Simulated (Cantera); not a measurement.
An adiabatic, constant-volume homogeneous reactor starts with 13.4 % C2H4, 18.2 % O2, 68.5 % N2, equivalence ratio 2.2, at 1050 K and 46000 Pa.

Model: GRI-Mech 3.0 (53 species, 325 reactions), integrated in Cantera. GRI-Mech 3.0 was tuned for natural gas; its chemistry of ethylene as a main component is partial and can be far from experiment.

Predict: time of steepest temperature rise; temperature at 0.700 s; equilibrium temperature; x(O2) at 0.700 s; x(NO2) at 0.700 s; x(CH2O) at 0.700 s; x(H2O2) at 0.700 s; x(H2O) at 0.700 s.


| Quantity | Result |
|---|---|
| time of steepest temperature rise | 50.2 ms |
| temperature at 0.700 s | 2680 K |
| equilibrium temperature | 2680 K |
| x(O2) at 0.700 s | 2.35e-5 (gas-phase equilibrium 2.35e-5) |
| x(NO2) at 0.700 s | 2.61e-9 (gas-phase equilibrium 2.61e-9) |
| x(CH2O) at 0.700 s | 1.71e-8 (gas-phase equilibrium 1.71e-8) |
| x(H2O2) at 0.700 s | 3.69e-9 (gas-phase equilibrium 3.69e-9) |
| x(H2O) at 0.700 s | 0.0626 (gas-phase equilibrium 0.0626) |
